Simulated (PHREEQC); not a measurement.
Part of a PHREEQC output (ion-association model, phreeqc.dat) (species under 1e-09 mol/kgw left out):

```
Initial solution 1.

-----------------------------Solution composition------------------------------

	Elements           Molality       Moles

	Br                3.300e-04   3.300e-04
	Ca                6.900e-05   6.900e-05
	Cl                1.380e-04   1.380e-04
	K                 3.300e-04   3.300e-04
	S(6)              1.300e-02   1.300e-02

----------------------------Description of solution----------------------------

                                       pH  =   1.791      Charge balance
                                       pe  =   4.000
    Specific Conductance (µS/cm,  40°C)  = 9376
                        Density (g/cm³)  =   0.99311
                               Volume (L)  =   1.00826
                        Activity of water  =   0.999
                 Ionic strength (mol/kgw)  =   2.421e-02
                       Mass of water (kg)  =   1.000e+00
                 Total alkalinity (eq/kg)  =  -2.600e-02
                       Temperature (°C)  =  40.00
                  Electrical balance (eq)  =  -4.213e-11
 Percent error, 100*(Cat-|An|)/(Cat+|An|)  =  -0.00
                               Iterations  =   9
                                  Total H  = 1.110384e+02
                                  Total O  = 5.555822e+01

----------------------------Distribution of species----------------------------

                                               Log       Log       Log    mole V
   Species          Molality    Activity  Molality  Activity     Gamma  cm³/mol

   H+              1.838e-02   1.617e-02    -1.736    -1.791    -0.056      0.00
   H2O             5.551e+01   9.995e-01     1.744    -0.000     0.000     18.16
Br            3.300e-04
   Br-             3.300e-04   2.805e-04    -3.481    -3.552    -0.071     25.13
Ca            6.900e-05
   Ca+2            5.028e-05   2.792e-05    -4.299    -4.554    -0.255    -17.70
   CaSO4           1.616e-05   1.625e-05    -4.792    -4.789     0.002      7.96
   CaHSO4+         2.557e-06   2.193e-06    -5.592    -5.659    -0.067     (0)
Cl            1.380e-04
   Cl-             1.380e-04   1.179e-04    -3.860    -3.928    -0.068     18.42
K             3.300e-04
   K+              3.216e-04   2.745e-04    -3.493    -3.561    -0.069      9.51
   KSO4-           8.428e-06   7.276e-06    -5.074    -5.138    -0.064     34.46
S(6)          1.300e-02
   HSO4-           7.617e-03   6.532e-03    -2.118    -2.185    -0.067     41.14
   SO4-2           5.355e-03   2.940e-03    -2.271    -2.532    -0.260     16.31
   CaSO4           1.616e-05   1.625e-05    -4.792    -4.789     0.002      7.96
   KSO4-           8.428e-06   7.276e-06    -5.074    -5.138    -0.064     34.46
   CaHSO4+         2.557e-06   2.193e-06    -5.592    -5.659    -0.067     (0)

------------------------------Saturation indices-------------------------------

  Phase               SI** log IAP   log K(313 K,   1 atm)

  Gypsum           -2.49     -7.09   -4.60  CaSO4:2H2O
  H2(g)           -11.67    -14.79   -3.13  H2
  H2O(g)           -1.14     -0.00    1.14  H2O
  O2(g)           -55.20    -58.18   -2.98  O2
  Sylvite          -8.46     -7.49    0.97  KCl

**For a gas, SI = log10(fugacity). Fugacity = pressure * phi / 1 atm.
  For ideal gases, phi = 1.
```

What share of the K does its main species hold, and what mean charge does dissolved K carry?

K+ holds 97 % of the K; over all its species the charge per K is 0.95.

No solid was allowed to form. Away from 25 °C the constants follow the database's enthalpies or fits; those with neither stay at their 25 °C values. Rows of some solids may be left out of the saturation table. The pe isn't typed and stays at its default of 4, so the indices of metals, sulfur and redox gases mean little. Solids whose constants lack an enthalpy keep their 25 °C log K in the table.
